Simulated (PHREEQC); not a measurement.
Part of a PHREEQC output (ion-association model, phreeqc.dat) (species under 1e-09 mol/kgw left out):

```
Initial solution 1.

-----------------------------Solution composition------------------------------

	Elements           Molality       Moles

	Cl                2.701e-02   2.701e-02
	K                 2.700e-02   2.700e-02
	Li                3.900e-01   3.900e-01
	N(5)              3.900e-01   3.900e-01
	Pb                3.800e-06   3.800e-06

----------------------------Description of solution----------------------------

                                       pH  =   6.851      Charge balance
                                       pe  =   4.000
    Specific Conductance (µS/cm,  25°C)  = 34194
                        Density (g/cm³)  =   1.01356
                               Volume (L)  =   1.01513
                        Activity of water  =   0.986
                 Ionic strength (mol/kgw)  =   4.170e-01
                       Mass of water (kg)  =   1.000e+00
                 Total alkalinity (eq/kg)  =  -2.429e-17
                       Temperature (°C)  =  25.00
                  Electrical balance (eq)  =   5.588e-13
 Percent error, 100*(Cat-|An|)/(Cat+|An|)  =   0.00
                               Iterations  =   4
                                  Total H  = 1.110124e+02
                                  Total O  = 5.667622e+01

----------------------------Distribution of species----------------------------

                                               Log       Log       Log    mole V
   Species          Molality    Activity  Molality  Activity     Gamma  cm³/mol

   H+              1.830e-07   1.410e-07    -6.737    -6.851    -0.113      0.00
   OH-             1.093e-07   7.075e-08    -6.961    -7.150    -0.189     -3.07
   H2O             5.551e+01   9.858e-01     1.744    -0.006     0.000     18.07
Cl            2.701e-02
   Cl-             2.701e-02   1.789e-02    -1.569    -1.748    -0.179     18.64
   PbCl+           3.835e-07   2.802e-07    -6.416    -6.553    -0.136      8.19
   PbCl2           7.215e-09   7.942e-09    -8.142    -8.100     0.042     34.97
K             2.700e-02
   K+              2.700e-02   1.773e-02    -1.569    -1.751    -0.183      9.51
Li            3.900e-01
   Li+             3.900e-01   2.794e-01    -0.409    -0.554    -0.145     -0.85
N(5)          3.900e-01
   NO3-            3.900e-01   2.454e-01    -0.409    -0.610    -0.201     30.11
   PbNO3+          1.955e-06   1.428e-06    -5.709    -5.845    -0.136     (0)
Pb            3.800e-06
   PbNO3+          1.955e-06   1.428e-06    -5.709    -5.845    -0.136     (0)
   Pb+2            1.381e-06   3.935e-07    -5.860    -6.405    -0.545    -14.41
   PbCl+           3.835e-07   2.802e-07    -6.416    -6.553    -0.136      8.19
   PbOH+           7.341e-08   5.363e-08    -7.134    -7.271    -0.136     (0)
   PbCl2           7.215e-09   7.942e-09    -8.142    -8.100     0.042     34.97

------------------------------Saturation indices-------------------------------

  Phase               SI** log IAP   log K(298 K,   1 atm)

  H2(g)           -21.75    -24.85   -3.10  H2
  H2O(g)           -1.51     -0.01    1.50  H2O
  O2(g)           -39.80    -42.69   -2.89  O2
  Pb(OH)2          -0.87      7.28    8.15  Pb(OH)2
  Sylvite          -4.40     -3.50    0.90  KCl

**For a gas, SI = log10(fugacity). Fugacity = pressure * phi / 1 atm.
  For ideal gases, phi = 1.
```

Problem. What share of the Pb does its main species hold, and what mean charge does dissolved Pb carry?

Solution. PbNO3+ holds 51 % of the Pb; over all its species the charge per Pb is 1.36.

This is a speciation only: nothing precipitates in the calculation. Rows of some solids may be left out of the saturation table. The pe isn't typed and stays at its default of 4, so the indices of metals, sulfur and redox gases mean little.
